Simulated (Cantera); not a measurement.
An isothermal, constant-pressure homogeneous reactor starts with CH₄ : CO₂ : N₂ = 1 : 1.1 : 0.01 (molar parts), at 1275 K and 0.270 bar.

Model: GRI-Mech 3.0 (53 species, 325 reactions), integrated in Cantera.

Question: Predict: x(CH₄) at 20.0 s; x(CO₂) at 20.0 s; x(CH₃) at 20.0 s; x(C₂H₂) at 20.0 s; x(CH₂CO) at 20.0 s; x(H) at 20.0 s.

Answer: x(CH₄) at 20.0 s: 0.448 (gas-phase equilibrium 2.72e-5)
x(CO₂) at 20.0 s: 0.510 (gas-phase equilibrium 0.00950)
x(CH₃) at 20.0 s: 1.43e-5 (gas-phase equilibrium 1.10e-9)
x(C₂H₂) at 20.0 s: 0.00734 (gas-phase equilibrium 4.43e-10)
x(CH₂CO) at 20.0 s: 9.42e-8 (gas-phase equilibrium 6.53e-11)
x(H) at 20.0 s: 3.77e-8 (gas-phase equilibrium 9.81e-7)
